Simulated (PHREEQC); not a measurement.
Solution (16 °C): 0.001 mol/kgw NH4HF2, 0.033 mol/kgw (NH4)2SiF6, 0.013 mol/kgw H3AsO4 and 0.0038 mol/kgw H2SO4. Closed to the air; pH follows from the charge balance.

Computed with PHREEQC (ion-association model, wateq4f.dat).

Task: Give the saturation index SI = log(IAP/K) of Quartz (SiO2), Chalcedony (SiO2), SiO2(a) (SiO2), before anything precipitates. Which could form?

Result: Quartz +0.71; Chalcedony +0.25; SiO2(a) -0.62. Supersaturated: Quartz, Chalcedony. (pH 2.04.)

SiF6-2 is the database's only silicon fluoride.
